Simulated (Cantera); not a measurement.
Predominance diagram of Fe at 1525 K against the partial pressures of O2 and S2 (log10, bar). Source: NASA polynomial tables (part measured, part estimated), evaluated in Cantera. Candidates: Fe(γ), FeO(s), FeS(l), Fe2O3(s), Fe3O4(s). Only these pure phases compete in this equilibrium. FeO, FeS: taken at fixed stoichiometry.

**Question.** Which phase is stable at these pairs, and which metal-bearing vapour leads over it? (-9.2, -1.1); (-17.6, -10); (-15.9, -7.8); (-19.3, -10); (-19.3, 0); (-15.9, -10); (-10.8, -1.1)

**Answer.** 
```csv
log p(O2),log p(S2),phase,chief vapour,log p (bar)
-9.2,-1.1,FeS(l),Fe,-8.4
-17.6,-10,Fe(γ),Fe,-6.6
-15.9,-7.8,Fe(γ),Fe,-6.6
-19.3,-10,Fe(γ),Fe,-6.6
-19.3,0,FeS(l),Fe,-8.9
-15.9,-10,Fe(γ),Fe,-6.6
-10.8,-1.1,FeS(l),Fe,-8.4
```
